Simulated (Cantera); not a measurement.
**Equilibrium for fluorocarbon and chlorocarbon gases: CHF₃ + Si**

Input: 1 mol CHF₃, a varied amount of Si, at 8700 Pa.

Cantera equilibrium calculation (NASA polynomials, part measured and part estimated; ideal gas, pure solids and liquids). Candidate condensed phases: C, C₆H₆, C₇H₈, C₈H₁₈, Si, SiC; 113 gas species. The tables' values for SiF₂, SiF₃ are old estimates. Kinetics and transport are ignored.

Stable condensed phases:

```
T in K \ n(Si) in mol
         0.21 0.42 0.63 0.84    1  1.3  1.5  1.7
   3423     A    A    A    A    A    A    A    A
   3323     A    B    B    B    B    A    A    A
   3223     B    B    B    B    B    B    B    B
   3123     B    B    B    B    B    B    B    B
   3023     B    B    B    B    B    B    B    B
   2923     B    B    B    B    B    B    B    B
   2823     B    B    B    B    B    B    B    B
   2723     B    B    B    B    B    B    B    B
   2623     B    B    B    B    B    B    C    C
   2523     B    B    B    B    B    C    C    C
```

A: gas only; B: C; C: C + SiC.
